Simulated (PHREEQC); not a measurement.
Consider water at 60 °C with 0.094 mol/kgw HF and 0.00058 mol/kgw NaF. It is in equilibrium with CO2 at log p = 0 (atm). Otherwise closed; pH follows from the charge balance.

Computed with PHREEQC (ion-association model, phreeqc.dat).

Each row changes one thing in this solution. This is a speciation only: nothing precipitates in the calculation.

```csv
case,pH,ionic strength (mol/kgw),HF (mol/kgw),F- (mol/kgw),HF2- (mol/kgw),HCO3- (mol/kgw)
as made,2.21,0.00723,0.0854,0.00526,0.00197,1.50e-6
HF from 0.094 to 0.0846 mol/kgw,2.25,?,0.0767,0.00506,0.00170,?
0.0023 mol/kgw CaBr2 added,2.21,0.0143,0.0851,0.00541,0.00202,1.54e-6
diluted 2-fold with water,2.40,0.00459,0.0420,0.00387,0.000714,2.26e-6
HF from 0.094 to 0.103 mol/kgw,2.19,0.00767,0.0937,0.00543,0.00224,1.42e-6
NaF replaced by NaH2PO4 at the same molality,2.21,0.00734,0.0850,0.00515,0.00193,?
HF from 0.094 to 0.0188 mol/kgw,2.66,0.00290,0.0163,0.00270,?,4.07e-6
```

Problem. What belongs in the gaps?

Solution. 
- HF from 0.094 to 0.0846 mol/kgw, ionic strength (mol/kgw): 0.00676
- HF from 0.094 to 0.0846 mol/kgw, HCO3- (mol/kgw): 1.61e-6
- NaF replaced by NaH2PO4 at the same molality, HCO3- (mol/kgw): 1.48e-6
- HF from 0.094 to 0.0188 mol/kgw, HF2- (mol/kgw): 0.000194

Species that the database lacks are ignored. Some of these states are supersaturated (in Fluorite, for instance). At this temperature some constants are extrapolated from 25 °C, and those without enthalpy data are left unchanged.
